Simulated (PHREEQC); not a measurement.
Model water analysis in mg/L, 25 °C, pH 2.27, pe 12.5:

| constituent | mg/L |
|---|---|
| Na | 1250 |
| K | 207 |
| Ca | 99.8 |
| Mg | 204 |
| Cl | 972 |
| S(6) as SO4 | 3270 |
| Fe(3) | 63.1 |
| Ba | 2.75 |
| Br | 15.4 |
| Cu(2) | 16.6 |
| Zn | 36.1 |

Valence states are taken as typed.

Model: ion-association model, phreeqc.dat, run in PHREEQC.

Precipitation was switched off in this run.

Problem. Estimate the ionic strength.

Solution. ionic strength 0.107 mol/kgw.

Problem. In which forms is K present?

Solution. K+ 95 %, KSO4- 4.9 % of the K.

The solution is supersaturated, for example in Barite, Jarosite-K, so a real one may precipitate; this is no full list. Complexes and solids missing from the database can't appear.
